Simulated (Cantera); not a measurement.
A perfectly stirred reactor is fed with C2H6 : O2 : N2 = 1 : 2.92 : 11 (molar parts), at 17.0 bar; it is adiabatic with a 325 K inlet, and is followed from long to short residence time, starting on the burning branch (τ in s: 0.14, 0.045, 0.015, 0.0049, 0.0016, 0.00053, 0.00017, 5.8e-05, 1.9e-05, 6.2e-06).

Detailed kinetics in Cantera: GRI-Mech 3.0 (53 species, 325 reactions). The pressure lies above the range GRI-Mech 3.0 was tuned for (to about 10 atm).

Problem. What does this change do: pressure from 17.0 bar to 2.90 bar?

Solution. 
| quantity | before | after |
|---|---|---|
| blow-out, bracketed by the residence times tried | burning at 58.0 µs, out at 19.0 µs | burning at 58.0 µs, out at 19.0 µs |
| x(C2H6) at τ = 0.140 s | 5.98e-8 | 1.42e-7 |
| x(O2) at τ = 0.140 s | 2.24e-5 | 0.000102 |
| x(NO) at τ = 0.140 s | 8.61e-5 | 0.000246 |
| x(CH4) at τ = 0.140 s | 1.18e-5 | 5.86e-6 |
| x(C2H4) at τ = 0.140 s | 1.41e-7 | 2.89e-7 |
| x(C2H6) at τ = 0.530 ms | 9.87e-6 | 1.72e-5 |
| x(O2) at τ = 0.530 ms | 0.00120 | 0.00321 |
| x(NO) at τ = 0.530 ms | 0.000254 | 0.000338 |
| x(CH4) at τ = 0.530 ms | 0.000154 | 3.58e-5 |
| x(C2H4) at τ = 0.530 ms | 2.10e-5 | 1.93e-5 |

Problem. What does this change do: pressure from 17.0 bar to 10.0 bar?

Solution. 
```tsv
quantity	before	after
blow-out, bracketed by the residence times tried	burning at 58.0 µs, out at 19.0 µs	burning at 58.0 µs, out at 19.0 µs
x(C2H6) at τ = 0.140 s	5.98e-8	7.62e-8
x(O2) at τ = 0.140 s	2.24e-5	3.36e-5
x(NO) at τ = 0.140 s	8.61e-5	0.000120
x(CH4) at τ = 0.140 s	1.18e-5	1.06e-5
x(C2H4) at τ = 0.140 s	1.41e-7	1.71e-7
x(C2H6) at τ = 0.530 ms	9.87e-6	1.09e-5
x(O2) at τ = 0.530 ms	0.00120	0.00145
x(NO) at τ = 0.530 ms	0.000254	0.000317
x(CH4) at τ = 0.530 ms	0.000154	8.55e-5
x(C2H4) at τ = 0.530 ms	2.10e-5	1.96e-5
```

Problem. What does this change do: N2 11 to 7.7 parts?

Solution. 
```json
[
 {"quantity": "blow-out, bracketed by the residence times tried", "before": "burning at 58.0 µs, out at 19.0 µs", "after": "burning at 6.20 µs, the shortest tried"},
 {"quantity": "x(C2H6) at τ = 0.140 s", "before": "5.98e-8", "after": "9.72e-9"},
 {"quantity": "x(O2) at τ = 0.140 s", "before": "2.24e-5", "after": "0.000286"},
 {"quantity": "x(NO) at τ = 0.140 s", "before": "8.61e-5", "after": "0.000831"},
 {"quantity": "x(CH4) at τ = 0.140 s", "before": "1.18e-5", "after": "2.96e-7"},
 {"quantity": "x(C2H4) at τ = 0.140 s", "before": "1.41e-7", "after": "1.78e-8"},
 {"quantity": "x(C2H6) at τ = 0.530 ms", "before": "9.87e-6", "after": "2.34e-6"},
 {"quantity": "x(O2) at τ = 0.530 ms", "before": "0.00120", "after": "0.00117"},
 {"quantity": "x(NO) at τ = 0.530 ms", "before": "0.000254", "after": "0.000792"},
 {"quantity": "x(CH4) at τ = 0.530 ms", "before": "0.000154", "after": "2.94e-5"},
 {"quantity": "x(C2H4) at τ = 0.530 ms", "before": "2.10e-5", "after": "4.04e-6"}
]
```
